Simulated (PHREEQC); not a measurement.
Part of a PHREEQC output (ion-association model, wateq4f.dat) (species under 1e-09 mol/kgw left out):

```
Initial solution 1.

-----------------------------Solution composition------------------------------

	Elements           Molality       Moles

	As(5)             1.000e-02   1.000e-02
	Cl                1.200e-04   1.200e-04
	K                 4.200e-03   4.200e-03
	N(-3)             1.200e-04   1.200e-04
	Na                2.000e-02   2.000e-02
	S(6)              2.100e-03   2.100e-03

----------------------------Description of solution----------------------------

                                       pH  =   8.953      Charge balance
                                       pe  =   4.000
                        Activity of water  =   0.999
                 Ionic strength (mol/kgw)  =   3.613e-02
                       Mass of water (kg)  =   1.000e+00
                 Total alkalinity (eq/kg)  =   1.000e-02
                       Temperature (°C)  =  25.00
                  Electrical balance (eq)  =   2.434e-13
 Percent error, 100*(Cat-|An|)/(Cat+|An|)  =   0.00
                               Iterations  =   7
                                  Total H  = 1.110229e+02
                                  Total O  = 5.555463e+01

----------------------------Distribution of species----------------------------

                                               Log       Log       Log    mole V
   Species          Molality    Activity  Molality  Activity     Gamma  cm³/mol

   OH-             1.078e-05   8.978e-06    -4.967    -5.047    -0.080     (0)
   H+              1.286e-09   1.114e-09    -8.891    -8.953    -0.062      0.00
   H2O             5.551e+01   9.994e-01     1.744    -0.000     0.000     18.07
As(5)         1.000e-02
   HAsO4-2         9.859e-03   4.899e-03    -2.006    -2.310    -0.304     (0)
   H2AsO4-         9.398e-05   7.891e-05    -4.027    -4.103    -0.076     (0)
   AsO4-3          4.747e-05   9.842e-06    -4.324    -5.007    -0.683     (0)
Cl            1.200e-04
   Cl-             1.200e-04   1.000e-04    -3.921    -4.000    -0.079     (0)
K             4.200e-03
   K+              4.171e-03   3.477e-03    -2.380    -2.459    -0.079     (0)
   KSO4-           2.873e-05   2.431e-05    -4.542    -4.614    -0.072     (0)
N(-3)         1.200e-04
   NH4+            8.321e-05   6.986e-05    -4.080    -4.156    -0.076     (0)
   NH3             3.573e-05   3.573e-05    -4.447    -4.447     0.000     (0)
   NH4SO4-         1.062e-06   8.955e-07    -5.974    -6.048    -0.074     (0)
Na            2.000e-02
   Na+             1.990e-02   1.675e-02    -1.701    -1.776    -0.075     (0)
   NaSO4-          9.871e-05   8.353e-05    -4.006    -4.078    -0.072     (0)
S(6)          2.100e-03
   SO4-2           1.971e-03   9.950e-04    -2.705    -3.002    -0.297     (0)
   NaSO4-          9.871e-05   8.353e-05    -4.006    -4.078    -0.072     (0)
   KSO4-           2.873e-05   2.431e-05    -4.542    -4.614    -0.072     (0)
   NH4SO4-         1.062e-06   8.955e-07    -5.974    -6.048    -0.074     (0)

------------------------------Saturation indices-------------------------------

  Phase               SI** log IAP   log K(298 K,   1 atm)

  As2O5(cr)       -29.74    -21.51    8.23  As2O5
  H2(g)           -25.91    -29.06   -3.15  H2
  H2O(g)           -1.51     -0.00    1.51  H2O
  Halite           -7.36     -5.78    1.58  NaCl
  Mirabilite       -5.44     -6.56   -1.11  Na2SO4:10H2O
  NH3(g)           -6.22     -4.45    1.77  NH3
  O2(g)           -31.38    -34.27   -2.89  O2
  Thenardite       -6.38     -6.55   -0.18  Na2SO4

**For a gas, SI = log10(fugacity). Fugacity = pressure * phi / 1 atm.
  For ideal gases, phi = 1.
```

Question: What share of the N does its main species hold, and what mean charge does dissolved N carry?

Answer: NH4+ holds 69 % of the N; over all its species the charge per N is 0.68.

No solid was allowed to form. Rows of some solids may be left out of the saturation table. The pe isn't typed and stays at its default of 4, so the indices of metals, sulfur and redox gases mean little.
